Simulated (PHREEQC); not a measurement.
Part of a PHREEQC output (ion-association model, wateq4f.dat) (species under 1e-09 mol/kgw left out):

```
Initial solution 1.

-----------------------------Solution composition------------------------------

	Elements           Molality       Moles

	C(4)              7.400e-04   7.400e-04
	Na                1.254e-02   1.254e-02
	Se(4)             5.900e-03   5.900e-03

----------------------------Description of solution----------------------------

                                       pH  =   9.714      Charge balance
                                       pe  =   4.000
                        Activity of water  =   1.000
                 Ionic strength (mol/kgw)  =   1.836e-02
                       Mass of water (kg)  =   1.000e+00
                 Total alkalinity (eq/kg)  =   7.400e-04
                       Total CO2 (mol/kg)  =   7.400e-04
                       Temperature (°C)  =  20.00
                  Electrical balance (eq)  =  -3.511e-12
 Percent error, 100*(Cat-|An|)/(Cat+|An|)  =  -0.00
                               Iterations  =   7
                                  Total H  = 1.110133e+02
                                  Total O  = 5.552618e+01

----------------------------Distribution of species----------------------------

                                               Log       Log       Log    mole V
   Species          Molality    Activity  Molality  Activity     Gamma  cm³/mol

   OH-             4.027e-05   3.513e-05    -4.395    -4.454    -0.059     (0)
   H2O             5.551e+01   9.997e-01     1.744    -0.000     0.000     18.05
C(4)          7.400e-04
   HCO3-           5.442e-04   4.792e-04    -3.264    -3.319    -0.055     (0)
   CO3-2           1.738e-04   1.045e-04    -3.760    -3.981    -0.221     (0)
   NaCO3-          1.878e-05   1.653e-05    -4.726    -4.782    -0.055     (0)
   NaHCO3          2.947e-06   2.960e-06    -5.531    -5.529     0.002     (0)
   CO2             2.222e-07   2.231e-07    -6.653    -6.651     0.002     (0)
Na            1.254e-02
   Na+             1.252e-02   1.098e-02    -1.902    -1.959    -0.057     (0)
   NaCO3-          1.878e-05   1.653e-05    -4.726    -4.782    -0.055     (0)
   NaHCO3          2.947e-06   2.960e-06    -5.531    -5.529     0.002     (0)
Se(4)         5.900e-03
   SeO3-2          5.667e-03   3.335e-03    -2.247    -2.477    -0.230     (0)
   HSeO3-          2.326e-04   2.038e-04    -3.633    -3.691    -0.058     (0)

------------------------------Saturation indices-------------------------------

  Phase               SI** log IAP   log K(293 K,   1 atm)

  CO2(g)           -5.24     -6.65   -1.41  CO2
  H2(g)           -27.43    -30.56   -3.13  H2
  H2O(g)           -1.64     -0.00    1.64  H2O
  Nahcolite        -4.68     -5.28   -0.59  NaHCO3
  Natron           -6.39     -7.90   -1.51  Na2CO3:10H2O
  O2(g)           -30.06    -32.91   -2.85  O2
  SeO2            -13.52    -21.90   -8.38  SeO2
  Thermonatrite    -8.06     -7.90    0.16  Na2CO3:H2O
  Trona           -12.61    -13.18   -0.57  NaHCO3:Na2CO3:2H2O

**For a gas, SI = log10(fugacity). Fugacity = pressure * phi / 1 atm.
  For ideal gases, phi = 1.
```

What share of the Se does its main species hold, and what mean charge does dissolved Se carry?

SeO3-2 holds 96 % of the Se; over all its species the charge per Se is -1.96.

Precipitation was switched off in this run. Rows of some solids may be left out of the saturation table. The pe isn't typed and stays at its default of 4, so the indices of metals, sulfur and redox gases mean little.
